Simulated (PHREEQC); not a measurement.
Solution (25 °C): 4.9 mmol/kgw KHCO3, 0.078 mmol/kgw Na2B4O7 and 82 mmol/kgw KCl. Closed to the air; pH follows from the charge balance.

Equilibrium calculation in PHREEQC: ion-association model, wateq4f.dat.

```csv
quantity,before,after
pH,8.45,8.81
ionic strength (mol/kgw),0.0872,0.522
HCO3- (mol/kgw),0.00475,0.00381
H3BO3 (mol/kgw),0.000256,0.000183
CO3-2 (mol/kgw),0.000125,0.000349
H2BO3- (mol/kgw),5.64e-5,0.000129
SI of Nahcolite (NaHCO3),-5.78,-2.70
SI of Halite (NaCl),-6.69,-3.53
```

Q: What was changed between the two runs?
A. Na2B4O7 from 7.8e-05 to 1.56e-05 mol/kgw
B. temperature from 25 to 35 °C
C. temperature from 25 to 55 °C
D. temperature from 25 to 75 °C
E. 0.16 mol/kgw Na2HPO4 added

A: E, 0.16 mol/kgw Na2HPO4 added

No solid was allowed to form. H3PO4, which wateq4f.dat lacks, is added to it with the constant of phreeqc.dat.
